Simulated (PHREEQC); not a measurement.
Part of a PHREEQC output (ion-association model, phreeqc.dat) (species under 1e-09 mol/kgw left out):

```
Initial solution 1.

-----------------------------Solution composition------------------------------

	Elements           Molality       Moles

	F                 6.400e-02   6.400e-02
	N(5)              2.600e-01   2.600e-01
	Si                6.000e-03   6.000e-03

----------------------------Description of solution----------------------------

                                       pH  =   0.670      Charge balance
                                       pe  =   4.000
    Specific Conductance (µS/cm,  20°C)  = 77284
                        Density (g/cm³)  =   1.00767
                               Volume (L)  =   1.01007
                        Activity of water  =   0.990
                 Ionic strength (mol/kgw)  =   2.782e-01
                       Mass of water (kg)  =   1.000e+00
                 Total alkalinity (eq/kg)  =  -3.240e-01
                       Temperature (°C)  =  20.00
                  Electrical balance (eq)  =  -1.404e-11
 Percent error, 100*(Cat-|An|)/(Cat+|An|)  =  -0.00
                               Iterations  =  15
                                  Total H  = 1.113124e+02
                                  Total O  = 5.628622e+01

----------------------------Distribution of species----------------------------

                                               Log       Log       Log    mole V
   Species          Molality    Activity  Molality  Activity     Gamma  cm³/mol

   H+              2.722e-01   2.140e-01    -0.565    -0.670    -0.104      0.00
   H2O             5.551e+01   9.904e-01     1.744    -0.004     0.000     18.05
F             6.400e-02
   HF              2.782e-02   2.966e-02    -1.556    -1.528     0.028     12.26
   SiF6-2          6.000e-03   1.606e-03    -2.222    -2.794    -0.572     44.01
   F-              1.481e-04   1.010e-04    -3.829    -3.996    -0.166     -0.94
   HF2-            1.496e-05   1.103e-05    -4.825    -4.958    -0.132     22.26
N(5)          2.600e-01
   NO3-            2.600e-01   1.735e-01    -0.585    -0.761    -0.176     29.46
Si            6.000e-03
   SiF6-2          6.000e-03   1.606e-03    -2.222    -2.794    -0.572     44.01
   H4SiO4          2.688e-07   2.865e-07    -6.571    -6.543     0.028     52.53

------------------------------Saturation indices-------------------------------

  Phase               SI** log IAP   log K(293 K,   1 atm)

  Chalcedony       -2.92     -6.53   -3.61  SiO2
  H2(g)            -9.38    -12.47   -3.09  H2
  H2O(g)           -1.64     -0.00    1.63  H2O
  O2(g)           -66.24    -69.10   -2.85  O2
  Quartz           -2.48     -6.53   -4.06  SiO2
  SiO2(a)          -3.78     -6.53   -2.75  SiO2

**For a gas, SI = log10(fugacity). Fugacity = pressure * phi / 1 atm.
  For ideal gases, phi = 1.
```

Problem. What share of the F does its main species hold, and what mean charge does dissolved F carry?

Solution. SiF6-2 holds 56 % of the F; over all its species the charge per F is -0.19.

Precipitation was switched off in this run. Species that the database lacks are ignored. SiF6-2 is the database's only silicon fluoride. Rows of some solids may be left out of the saturation table. The pe isn't typed and stays at its default of 4, so the indices of metals, sulfur and redox gases mean little. The printed conductance leaves out ions that have no diffusion coefficient in the database.
